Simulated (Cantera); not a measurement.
Cantera run, input and output.

```python
import numpy as np
import cantera as ct

gas = ct.Solution("gri30.yaml")
gas.TPX = 548, 110000, {'C2H4': 1, 'O2': 4.17, 'N2': 15.7}
flame = ct.FreeFlame(gas, width=0.037)
flame.set_refine_criteria(ratio=3, slope=0.08, curve=0.16)
flame.transport_model = "mixture-averaged"
flame.solve(loglevel=0, auto=True)
z, T = flame.grid, flame.T
thick = (T[-1] - T[0]) / np.gradient(T, z).max()
show = ['C2H4', 'O2', 'CH2CO', 'O', 'HCO', 'CO']
print(f"laminar burning velocity  {flame.velocity[0] * 100:.3f} cm/s")
print(f"burnt temperature         {T[-1]:.1f} K")
print(f"thermal thickness         {thick * 1e3:.4f} mm")
print(f"grid points               {len(z)}")
z0 = z[flame.heat_release_rate.argmax()]
print(f"{'z/mm':>9s}{'T/K':>9s}{'u/(m/s)':>9s}" + "".join(f"{s:>11s}" for s in show))
rows = []
for k in (-3, -2, -1.5, -1, -0.5, -0.25, 0, 0.25, 0.5, 1, 2, 4, 8):
    zz = z0 + k * thick
    rows.append([k * thick, np.interp(zz, z, T), np.interp(zz, z, flame.velocity),
                 *(np.interp(zz, z, flame.X[gas.species_index(s)]) for s in show)])
    print(f"{rows[-1][0] * 1e3:9.3f}{rows[-1][1]:9.1f}{rows[-1][2]:9.3f}" + "".join(f"{x:11.3e}" for x in rows[-1][3:]))
```

It prints:

```
laminar burning velocity  156.219 cm/s
burnt temperature         2211.9 K
thermal thickness         0.2602 mm
grid points               143
     z/mm      T/K  u/(m/s)       C2H4         O2      CH2CO          O        HCO         CO
   -0.781    548.0    1.562  4.791e-02  1.998e-01  9.205e-10  1.185e-13  1.838e-14  5.675e-07
   -0.520    548.4    1.564  4.788e-02  1.997e-01  5.193e-08  4.648e-11  7.192e-12  1.550e-05
   -0.390    550.0    1.570  4.783e-02  1.994e-01  3.282e-07  5.163e-10  8.005e-11  7.290e-05
   -0.260    564.8    1.615  4.750e-02  1.981e-01  5.641e-06  1.829e-08  3.209e-09  6.639e-04
   -0.130    761.3    2.198  4.140e-02  1.823e-01  2.347e-04  4.514e-06  1.366e-06  9.779e-03
   -0.065   1116.1    3.263  2.622e-02  1.517e-01  1.265e-03  1.024e-04  2.807e-05  2.921e-02
    0.000   1492.1    4.414  7.770e-03  1.140e-01  1.975e-03  1.021e-03  7.975e-05  5.184e-02
    0.065   1684.6    5.003  7.324e-04  8.960e-02  6.779e-04  3.946e-03  3.426e-05  5.767e-02
    0.130   1747.7    5.181  2.801e-05  7.862e-02  8.682e-05  6.812e-03  3.707e-06  5.062e-02
    0.260   1814.4    5.344  2.722e-08  7.000e-02  6.532e-07  8.436e-03  7.810e-08  3.644e-02
    0.520   1903.1    5.562  6.043e-13  6.409e-02  2.079e-10  7.924e-03  3.066e-08  2.365e-02
    1.041   1999.9    5.805  6.688e-20  6.083e-02  1.201e-15  5.868e-03  1.263e-08  1.661e-02
    2.082   2087.0    6.023  1.100e-27  5.873e-02  2.025e-20  3.598e-03  4.031e-09  1.158e-02
```

Cantera simulation using GRI-Mech 3.0 (53 species, 325 reactions); the numbers are that mechanism's predictions, not measurements. GRI-Mech 3.0 was tuned for natural gas; its chemistry of ethylene as a main component is partial and can be far from experiment. Burning velocities carry a grid error of a few per cent, more on coarse grids.
